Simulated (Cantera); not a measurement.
An adiabatic, constant-pressure homogeneous reactor starts with C₂H₄ : O₂ : N₂ = 1 : 3 : 20.7 (molar parts), equivalence ratio 1.0, at 1475 K and 180 Torr.

Detailed kinetics in Cantera: GRI-Mech 3.0 (53 species, 325 reactions). GRI-Mech 3.0 was tuned for natural gas; its chemistry of ethylene as a main component is partial and can be far from experiment.

x: mole fraction; the columns are a selection and need not sum to one.

```tsv
t (s)	T (K)	x C₂H₄	x O₂	x CH₂O	x OH	x O
3.00e-6	1475	0.0405	0.121	7.49e-11	5.85e-11	1.03e-10
8.23e-6	1475	0.0405	0.121	4.42e-10	3.83e-10	3.64e-10
2.26e-5	1475	0.0405	0.121	[?]	2.76e-9	2.04e-9
6.20e-5	1475	0.0405	0.121	[?]	9.29e-8	6.55e-8
0.000170	1553	0.0280	0.107	[?]	0.00109	0.000346
0.000468	2134	<1e-12	0.0229	2.29e-11	0.0106	0.0128
0.00128	2199	<1e-12	0.0219	2.30e-11	0.0107	0.0110
0.00352	2309	<1e-12	0.0197	2.21e-11	0.0104	0.00791
0.00967	2434	<1e-12	0.0163	1.96e-11	0.00927	0.00471
0.0265	2486	<1e-12	0.0138	1.88e-11	0.00827	0.00335
0.0729	2485	<1e-12	0.0130	1.90e-11	0.00803	0.00315
0.200	2484	<1e-12	0.0129	1.91e-11	0.00800	0.00312
```

### Question
What belongs in the gaps?

### Answer

- 2.26e-5, x CH₂O: 4.37e-9
- 6.20e-5, x CH₂O: 1.93e-7
- 0.000170, x CH₂O: 0.00147
